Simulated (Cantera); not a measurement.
Standard-state values (1 bar) from the NASA 1993 polynomials, evaluated with Cantera. Values are per mole of reaction as written; species without (g) are pure solids or liquids, kept so even where they would boil at 1 bar.

6 Hg(g) + 3 H2O2(g) + 2 N(g) ⇌ 6 HgO + 2 NH3(g), with ΔH° = -1541.2 kJ and ΔS° = -1252.5 J/K at 300 K.

Problem. How far is the shortcut ΔG° ≈ ΔH°(300 K) − T·ΔS°(300 K) from the full temperature-dependent value at 473, 573, 673, 773, 873 K?

Solution. 
```tsv
T (K)	shortcut (kJ)	full (kJ)	difference (kJ)	difference in log10 K
473	-948.8	-951.0	2.2	-0.25
573	-823.5	-829.2	5.6	-0.51
673	-698.3	-708.8	10.5	-0.82
773	-573.0	-589.8	16.8	-1.14
873	-447.8	-472.2	24.5	-1.46
```
The shortcut ignores the heat-capacity change of the reaction.
